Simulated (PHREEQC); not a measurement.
## Buffer (model solution)

A solution holds 0.015 mol NaH2PO4, 0.24 mol NH3 and 0.14 mol KCl per kg of water, at 60 °C. Closed to the air; pH follows from the charge balance.

Equilibrium calculation in PHREEQC: ion-association model, phreeqc.dat.

Q: Give the saturation index SI = log(IAP/K) of Sylvite (KCl), Halite (NaCl), before anything precipitates. Which could form?

A: Sylvite -3.07; Halite -4.56. All of them are undersaturated. (pH 9.63.)

Away from 25 °C the constants follow the database's enthalpies or fits; those with neither stay at their 25 °C values.
